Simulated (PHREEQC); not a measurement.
Predominance of Ag at 25 °C: total Ag 2e-05 mol/kgw, in an inert sodium salt; pH is set by adding NaOH or an inert acid, and the ionic strength runs from 0.10 to 0.24 mol/kgw over the map. No CO2 enters from the air. The second axis is pe, inside the stability field of water, with full redox equilibrium. Only these solids could form: Ag2O, AgMetal.  Each point names the form that holds most of the Ag.

The numbers come from PHREEQC with the ion-association model, wateq4f.dat.

**Question.** Which form predominates at each of these points? (1) pH 2, pe 3 (Eh 0.18 V); (2) pH 7, pe 10 (Eh 0.59 V); (3) pH 13, pe -6 (Eh -0.35 V); (4) pH 3, pe 13 (Eh 0.77 V).

**Answer.** (1) AgMetal (solid); (2) Ag+; (3) AgMetal (solid); (4) Ag+.

Phases and species missing from the database can't appear, and slow reactions may keep a real system off this map.
